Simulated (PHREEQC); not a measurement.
PHREEQC input (ion-association model, phreeqc.dat):

```
SOLUTION 1
  temp 20
  units mol/kgw
  pH 7 charge
  F 0.21
  S(6) 0.0004
  Zn 0.0004
  Cl 0.0056
  Cu(2) 0.0028
END
```

Output:

```
Initial solution 1.

-----------------------------Solution composition------------------------------

	Elements           Molality       Moles

	Cl                5.600e-03   5.600e-03
	Cu(2)             2.800e-03   2.800e-03
	F                 2.100e-01   2.100e-01
	S(6)              4.000e-04   4.000e-04
	Zn                4.000e-04   4.000e-04

----------------------------Description of solution----------------------------

                                       pH  =   1.812      Charge balance
                                       pe  =   4.000
    Specific Conductance (µS/cm,  20°C)  = 5940
                        Density (g/cm³)  =   1.00039
                               Volume (L)  =   1.00425
                        Activity of water  =   0.996
                 Ionic strength (mol/kgw)  =   2.661e-02
                       Mass of water (kg)  =   1.000e+00
                 Total alkalinity (eq/kg)  =  -2.100e-01
                       Temperature (°C)  =  20.00
                  Electrical balance (eq)  =  -5.453e-15
 Percent error, 100*(Cat-|An|)/(Cat+|An|)  =  -0.00
                               Iterations  =   9
                                  Total H  = 1.112224e+02
                                  Total O  = 5.550782e+01

----------------------------Distribution of species----------------------------

                                               Log       Log       Log    mole V
   Species          Molality    Activity  Molality  Activity     Gamma  cm³/mol

   H+              1.751e-02   1.541e-02    -1.757    -1.812    -0.056      0.00
   OH-             5.194e-13   4.426e-13   -12.284   -12.354    -0.070     -4.18
   H2O             5.551e+01   9.961e-01     1.744    -0.002     0.000     18.05
Cl            5.600e-03
   Cl-             5.581e-03   4.765e-03    -2.253    -2.322    -0.069     18.02
   CuCl+           1.646e-05   1.407e-05    -4.784    -4.852    -0.068      2.15
   ZnCl+           2.404e-06   2.056e-06    -5.619    -5.687    -0.068    -19.18
   CuCl2           3.388e-08   3.409e-08    -7.470    -7.467     0.003     24.79
   ZnCl2           9.990e-09   1.005e-08    -8.000    -7.998     0.003    112.53
   ZnCl3-          6.096e-11   5.212e-11   -10.215   -10.283    -0.068     16.38
   ZnOHCl          2.034e-12   2.047e-12   -11.692   -11.689     0.003     (0)
   CuCl3-          6.159e-13   5.267e-13   -12.210   -12.278    -0.068     (0)
   ZnCl4-2         2.178e-13   1.196e-13   -12.662   -12.922    -0.260    144.98
   CuCl4-2         2.037e-17   1.118e-17   -16.691   -16.952    -0.260     (0)
Cu(2)         2.800e-03
   Cu+2            2.502e-03   1.408e-03    -2.602    -2.852    -0.250    -26.22
   CuF+            2.515e-04   2.156e-04    -3.599    -3.666    -0.067     (0)
   CuSO4           2.968e-05   2.986e-05    -4.528    -4.525     0.003     12.42
   CuCl+           1.646e-05   1.407e-05    -4.784    -4.852    -0.068      2.15
   CuCl2           3.388e-08   3.409e-08    -7.470    -7.467     0.003     24.79
   CuOH+           1.064e-09   9.101e-10    -8.973    -9.041    -0.068     (0)
   CuCl3-          6.159e-13   5.267e-13   -12.210   -12.278    -0.068     (0)
   Cu2(OH)2+2      4.051e-13   2.187e-13   -12.392   -12.660    -0.268     (0)
   Cu(OH)2         1.222e-13   1.229e-13   -12.913   -12.910     0.003     (0)
   CuCl4-2         2.037e-17   1.118e-17   -16.691   -16.952    -0.260     (0)
   Cu(OH)3-        5.587e-25   4.789e-25   -24.253   -24.320    -0.067     (0)
   Cu(OH)4-2       1.144e-35   6.178e-36   -34.942   -35.209    -0.268     (0)
F             2.100e-01
   HF              1.853e-01   1.864e-01    -0.732    -0.730     0.003     12.26
   F-              1.035e-02   8.819e-03    -1.985    -2.055    -0.070     -1.27
   HF2-            7.056e-03   6.048e-03    -2.151    -2.218    -0.067     21.93
   CuF+            2.515e-04   2.156e-04    -3.599    -3.666    -0.067     (0)
   ZnF+            2.735e-05   2.344e-05    -4.563    -4.630    -0.067     (0)
H(0)          3.514e-15
   H2              1.757e-15   1.768e-15   -14.755   -14.753     0.003     28.61
O(0)          0.000e+00
   O2              0.000e+00   0.000e+00   -64.522   -64.519     0.003     29.98
S(6)          4.000e-04
   SO4-2           1.965e-04   1.076e-04    -3.707    -3.968    -0.261     14.27
   HSO4-           1.690e-04   1.449e-04    -3.772    -3.839    -0.067     40.02
   CuSO4           2.968e-05   2.986e-05    -4.528    -4.525     0.003     12.42
   ZnSO4           4.837e-06   4.866e-06    -5.315    -5.313     0.003     22.58
   Zn(SO4)2-2      8.197e-09   4.427e-09    -8.086    -8.354    -0.268    -16.96
Zn            4.000e-04
   Zn+2            3.654e-04   2.006e-04    -3.437    -3.698    -0.260    -24.65
   ZnF+            2.735e-05   2.344e-05    -4.563    -4.630    -0.067     (0)
   ZnSO4           4.837e-06   4.866e-06    -5.315    -5.313     0.003     22.58
   ZnCl+           2.404e-06   2.056e-06    -5.619    -5.687    -0.068    -19.18
   ZnCl2           9.990e-09   1.005e-08    -8.000    -7.998     0.003    112.53
   Zn(SO4)2-2      8.197e-09   4.427e-09    -8.086    -8.354    -0.268    -16.96
   ZnCl3-          6.096e-11   5.212e-11   -10.215   -10.283    -0.068     16.38
   ZnOH+           1.128e-11   9.670e-12   -10.948   -11.015    -0.067     (0)
   ZnOHCl          2.034e-12   2.047e-12   -11.692   -11.689     0.003     (0)
   ZnCl4-2         2.178e-13   1.196e-13   -12.662   -12.922    -0.260    144.98
   Zn(OH)2         1.049e-17   1.056e-17   -16.979   -16.976     0.003     (0)
   Zn(OH)3-        2.518e-27   2.158e-27   -26.599   -26.666    -0.067     (0)
   Zn(OH)4-2       4.096e-38   2.212e-38   -37.388   -37.655    -0.268     (0)

------------------------------Saturation indices-------------------------------

  Phase               SI** log IAP   log K(293 K,   1 atm)

  H2(g)           -11.66    -14.75   -3.09  H2
  H2O(g)           -1.64     -0.00    1.63  H2O
  O2(g)           -61.66    -64.52   -2.85  O2
  Zn(OH)2(e)      -11.58     -0.08   11.50  Zn(OH)2

**For a gas, SI = log10(fugacity). Fugacity = pressure * phi / 1 atm.
  For ideal gases, phi = 1.
```

Precipitation was switched off in this run. Species that the database lacks are ignored. Rows of some solids may be left out of the saturation table. The pe isn't typed and stays at its default of 4, so the indices of metals, sulfur and redox gases mean little. The printed conductance leaves out ions that have no diffusion coefficient in the database.
